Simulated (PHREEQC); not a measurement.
Make-up at 25 °C: 1.5 mmol/kgw FeSO4, 0.14 mmol/kgw CaCl2, 0.077 mmol/kgw NaH2PO4 and 0.19 mmol/kgw NaCl. Closed to the air; pH follows from the charge balance.

All values are PHREEQC results (ion-association model, wateq4f.dat), not measurements.

Problem. Give the saturation index SI = log(IAP/K) of Melanterite (FeSO4:7H2O), Gypsum (CaSO4:2H2O), Vivianite (Fe3(PO4)2:8H2O), before anything precipitates. Which could form?

Solution. Melanterite -3.83; Gypsum -2.49; Vivianite +0.94. Supersaturated: Vivianite. (pH 5.45.)

H3PO4, which wateq4f.dat lacks, is added to it with the constant of phreeqc.dat.
